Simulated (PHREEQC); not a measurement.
PHREEQC input (ion-association model, phreeqc.dat):

```
SOLUTION 1
  temp 25
  units mol/kgw
  pH 7 charge
  S(6) 0.017
  Na 0.017
  K 0.176
  Cl 0.11
  C(4) 1 CO2(g) -1
END
```

Output:

```
Initial solution 1.

-----------------------------Solution composition------------------------------

	Elements           Molality       Moles

	C(4)              5.210e-02   5.210e-02  Equilibrium with CO2(g)
	Cl                1.100e-01   1.100e-01
	K                 1.760e-01   1.760e-01
	Na                1.700e-02   1.700e-02
	S(6)              1.700e-02   1.700e-02

----------------------------Description of solution----------------------------

                                       pH  =   7.381      Charge balance
                                       pe  =   4.000
    Specific Conductance (µS/cm,  25°C)  = 20274
                        Density (g/cm³)  =   1.00758
                               Volume (L)  =   1.00829
                        Activity of water  =   0.994
                 Ionic strength (mol/kgw)  =   2.009e-01
                       Mass of water (kg)  =   1.000e+00
                 Total alkalinity (eq/kg)  =   4.900e-02
                       Total CO2 (mol/kg)  =   5.210e-02
                       Temperature (°C)  =  25.00
                  Electrical balance (eq)  =  -2.373e-12
 Percent error, 100*(Cat-|An|)/(Cat+|An|)  =  -0.00
                               Iterations  =   7
                                  Total H  = 1.110611e+02
                                  Total O  = 5.572728e+01

----------------------------Distribution of species----------------------------

                                               Log       Log       Log    mole V
   Species          Molality    Activity  Molality  Activity     Gamma  cm³/mol

   OH-             3.424e-07   2.419e-07    -6.465    -6.616    -0.151     -3.50
   H+              5.214e-08   4.158e-08    -7.283    -7.381    -0.098      0.00
   H2O             5.551e+01   9.938e-01     1.744    -0.003     0.000     18.07
C(4)          5.210e-02
   HCO3-           4.847e-02   3.615e-02    -1.315    -1.442    -0.127     25.54
   CO2             3.247e-03   3.401e-03    -2.488    -2.468     0.020     34.43
   NaHCO3          2.387e-04   2.500e-04    -3.622    -3.602     0.020      1.80
   CO3-2           1.318e-04   4.078e-05    -3.880    -4.390    -0.509     -3.61
   NaCO3-          1.251e-05   9.337e-06    -4.903    -5.030    -0.127      0.30
   (CO2)2          2.027e-07   2.123e-07    -6.693    -6.673     0.020     68.87
Cl            1.100e-01
   Cl-             1.100e-01   7.867e-02    -0.959    -1.104    -0.146     18.46
H(0)          2.337e-26
   H2              1.169e-26   1.224e-26   -25.932   -25.912     0.020     28.61
K             1.760e-01
   K+              1.718e-01   1.222e-01    -0.765    -0.913    -0.148      9.34
   KSO4-           4.201e-03   3.134e-03    -2.377    -2.504    -0.127     34.50
Na            1.700e-02
   Na+             1.645e-02   1.230e-02    -1.784    -1.910    -0.126     -0.93
   NaSO4-          3.015e-04   2.248e-04    -3.521    -3.648    -0.127     17.56
   NaHCO3          2.387e-04   2.500e-04    -3.622    -3.602     0.020      1.80
   NaCO3-          1.251e-05   9.337e-06    -4.903    -5.030    -0.127      0.30
   NaOH            2.840e-19   2.975e-19   -18.547   -18.527     0.020     (0)
O(0)          0.000e+00
   O2              0.000e+00   0.000e+00   -40.581   -40.561     0.020     30.40
S(6)          1.700e-02
   SO4-2           1.250e-02   3.649e-03    -1.903    -2.438    -0.535     16.08
   KSO4-           4.201e-03   3.134e-03    -2.377    -2.504    -0.127     34.50
   NaSO4-          3.015e-04   2.248e-04    -3.521    -3.648    -0.127     17.56
   HSO4-           1.976e-08   1.475e-08    -7.704    -7.831    -0.127     40.65

------------------------------Saturation indices-------------------------------

  Phase               SI** log IAP   log K(298 K,   1 atm)

  CO2(g)           -1.00     -2.47   -1.47  CO2	 Pressure   0.1 atm, phi 0.999
  H2(g)           -22.81    -25.91   -3.10  H2
  H2O(g)           -1.51     -0.00    1.50  H2O
  Halite           -4.58     -3.01    1.57  NaCl
  O2(g)           -37.67    -40.56   -2.89  O2
  Sylvite          -2.92     -2.02    0.90  KCl

**For a gas, SI = log10(fugacity). Fugacity = pressure * phi / 1 atm.
  For ideal gases, phi = 1.
```

This is a speciation only: nothing precipitates in the calculation. Complexes and solids missing from the database can't appear. Rows of some solids may be left out of the saturation table. The pe isn't typed and stays at its default of 4, so the indices of metals, sulfur and redox gases mean little.
